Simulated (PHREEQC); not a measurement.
**Acid mine or pickling water (model solution)**

Synthetic water in mmol/kgw, 20 °C, pH 3.96, pe 13:

| constituent | mmol/kgw |
|---|---|
| Na | 0.385 |
| K | 1.88 |
| Ca | 1.62 |
| Mg | 1.96 |
| Cl | 3.42 |
| S(6) | 3.09 |
| Ba | 0.0124 |
| Li | 0.00117 |
| Cu(2) | 0.00158 |
| Al | 0.00874 |
| Si | 0.00256 |

Valence states are taken as typed.

Model: ion-association model, phreeqc.dat, run in PHREEQC.

No solid was allowed to form.

Q: Predict the ionic strength.

A: ionic strength 0.0139 mol/kgw.

Q: In which forms is Al present?

A: AlSO4+ 64 %, Al+3 31 %, Al(SO4)2- 3.1 %, AlOH+2 1.3 % of the Al.

The solution is supersaturated, for example in Barite, so a real one may precipitate; this is no full list.
